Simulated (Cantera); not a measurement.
Standard-state values (1 bar) from the NASA 1993 polynomials, evaluated with Cantera. Values are per mole of reaction as written; species without (g) are pure solids or liquids, kept so even where they would boil at 1 bar.

Ti₂O₃ + 4 HCl(g) ⇌ 2 H₂(g) + 2 TiOCl₂(g) + O(g)

```json
[
 {"T (K)": "400", "ΔH° (kJ)": "[?]", "ΔS° (J/K)": "[?]", "ΔG° (kJ)": "[?]", "log10 K": "[?]"},
 {"T (K)": "550", "ΔH° (kJ)": "[?]", "ΔS° (J/K)": "[?]", "ΔG° (kJ)": "[?]", "log10 K": "[?]"},
 {"T (K)": "700", "ΔH° (kJ)": "1043.1", "ΔS° (J/K)": "230.6", "ΔG° (kJ)": "881.7", "log10 K": "-65.79"},
 {"T (K)": "850", "ΔH° (kJ)": "1039.8", "ΔS° (J/K)": "226.3", "ΔG° (kJ)": "847.4", "log10 K": "-52.07"},
 {"T (K)": "1000", "ΔH° (kJ)": "1035.8", "ΔS° (J/K)": "222.1", "ΔG° (kJ)": "813.8", "log10 K": "-42.51"}
]
```

**Question.** What belongs in the gaps?

**Answer.** 
- 400, ΔH° (kJ): 1048.7
- 400, ΔS° (J/K): 241.1
- 400, ΔG° (kJ): 952.3
- 400, log10 K: -124.35
- 550, ΔH° (kJ): 1045.7
- 550, ΔS° (J/K): 234.7
- 550, ΔG° (kJ): 916.6
- 550, log10 K: -87.05
